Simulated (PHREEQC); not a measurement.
KOH is added in steps, without added water, to 1 kg of water holding 0.54 mol/kgw H2SO4, 0.62 mol/kgw SrCl2 and 1.4 mol/kgw KBr, at 25 °C. No CO2 enters from the air. No solid was allowed to form.

Base run: PHREEQC, Pitzer model, pitzer.dat. Each further column changes one thing. The table gives pH.

```csv
KOH added (mol),base,database phreeqc.dat,database wateq4f.dat,"database phreeqc.dat, Davies equation for every ion"
0,-0.11,0.23,0.30,-0.10
0.2062,0.08,0.34,0.42,0.01
0.3438,0.22,0.42,0.52,0.10
0.55,0.50,0.57,0.71,0.27
0.7562,0.88,0.80,0.97,0.51
0.8938,1.24,1.06,1.25,0.78
1.1,11.88,11.81,11.81,11.86
```

In at least one series the solution becomes supersaturated in solids that the run did not let form, among them Arcanite, Celestite. In brines, pH and single-ion activities rest on the MacInnes convention. The ionic strength passes 0.7 mol/kgw, the rough limit of the ion-association models, in part of: database phreeqc.dat; database wateq4f.dat; database phreeqc.dat, Davies equation for every ion. pitzer.dat has no redox and few complexes: it carries them in its interaction parameters. phreeqc.dat and wateq4f.dat share most of their constants, so their agreement is no independent check.
